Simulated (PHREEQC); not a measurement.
PHREEQC input (ion-association model, wateq4f.dat):

```
SOLUTION 1
  temp 20
  units mol/kgw
  pH 7 charge
  F 0.04439
  Na 0.00019
  Si 0.0012
  Cl 0.0087
END
```

Output (species under 1e-10 mol/kgw left out):

```
Initial solution 1.

-----------------------------Solution composition------------------------------

	Elements           Molality       Moles

	Cl                8.700e-03   8.700e-03
	F                 4.439e-02   4.439e-02
	Na                1.900e-04   1.900e-04
	Si                1.200e-03   1.200e-03

----------------------------Description of solution----------------------------

                                       pH  =   1.925      Charge balance
                                       pe  =   4.000
                        Activity of water  =   0.999
                 Ionic strength (mol/kgw)  =   1.456e-02
                       Mass of water (kg)  =   1.000e+00
                 Total alkalinity (eq/kg)  =  -5.290e-02
                       Temperature (°C)  =  20.00
                  Electrical balance (eq)  =  -1.258e-17
 Percent error, 100*(Cat-|An|)/(Cat+|An|)  =  -0.00
                               Iterations  =  12
                                  Total H  = 1.110605e+02
                                  Total O  = 5.550622e+01

----------------------------Distribution of species----------------------------

                                               Log       Log       Log    mole V
   Species          Molality    Activity  Molality  Activity     Gamma  cm³/mol

   H+              1.317e-02   1.188e-02    -1.880    -1.925    -0.045      0.00
   H2O             5.551e+01   9.990e-01     1.744    -0.000     0.000     18.05
Cl            8.700e-03
   Cl-             8.700e-03   7.693e-03    -2.060    -2.114    -0.053     (0)
F             4.439e-02
   HF              2.933e-02   2.943e-02    -1.533    -1.531     0.001     (0)
   H2F2            2.688e-03   2.697e-03    -2.571    -2.569     0.001     (0)
   F-              2.043e-03   1.806e-03    -2.690    -2.743    -0.054     (0)
   SiF6-2          1.200e-03   7.505e-04    -2.921    -3.125    -0.204     (0)
   HF2-            2.212e-04   1.955e-04    -3.655    -3.709    -0.054     (0)
   NaF             1.746e-07   1.752e-07    -6.758    -6.757     0.001     (0)
Na            1.900e-04
   Na+             1.898e-04   1.686e-04    -3.722    -3.773    -0.052     (0)
   NaF             1.746e-07   1.752e-07    -6.758    -6.757     0.001     (0)
Si            1.200e-03
   SiF6-2          1.200e-03   7.505e-04    -2.921    -3.125    -0.204     (0)
   H4SiO4          4.465e-10   4.480e-10    -9.350    -9.349     0.001     (0)

------------------------------Saturation indices-------------------------------

  Phase               SI** log IAP   log K(293 K,   1 atm)

  Chalcedony       -5.74     -9.35   -3.61  SiO2
  Cristobalite     -5.69     -9.35   -3.66  SiO2
  H2(g)           -11.85    -14.98   -3.13  H2
  H2O(g)           -1.64     -0.00    1.64  H2O
  Halite           -7.46     -5.89    1.57  NaCl
  O2(g)           -61.21    -64.06   -2.85  O2
  Quartz           -5.29     -9.35   -4.06  SiO2
  Silicagel        -6.27     -9.35   -3.07  SiO2
  SiO2(a)          -6.59     -9.35   -2.75  SiO2

**For a gas, SI = log10(fugacity). Fugacity = pressure * phi / 1 atm.
  For ideal gases, phi = 1.
```

No solid was allowed to form. Complexes and solids missing from the database can't appear. wateq4f.dat counts part of the HF as a dimer, H2F2, which phreeqc.dat doesn't know; its constant is uncertain. SiF6-2 is the database's only silicon fluoride. Rows of some solids may be left out of the saturation table. The pe isn't typed and stays at its default of 4, so the indices of metals, sulfur and redox gases mean little.
